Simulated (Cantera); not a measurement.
Predominance diagram of Li at 950 K against the partial pressures of O₂ and H₂O (log10, bar). Cantera with NASA thermochemical tables; ideal gases at 1 bar, condensed phases pure. Candidates: Li(l), LiH(s), LiOH(l), Li₂O(s). Only these pure phases compete in this equilibrium. Not in the tables: the peroxide.

### Question
Which phase is stable at these pairs, and which metal-bearing vapour leads over it? (-3.2, -6.5); (-9.6, -2.6); (-4.3, -6.5); (-12.8, -1.3); (-9.6, -1.3); (0, -3.9); (0, -9.1)

### Answer
```tsv
log p(O₂)	log p(H₂O)	phase	chief vapour	log p (bar)
-3.2	-6.5	Li₂O(s)	LiOH	-8.4
-9.6	-2.6	Li₂O(s)	LiOH	-6.5
-4.3	-6.5	Li₂O(s)	LiOH	-8.4
-12.8	-1.3	Li₂O(s)	LiOH	-5.8
-9.6	-1.3	Li₂O(s)	LiOH	-5.8
0	-3.9	Li₂O(s)	LiOH	-7.1
0	-9.1	Li₂O(s)	LiOH	-9.7
```
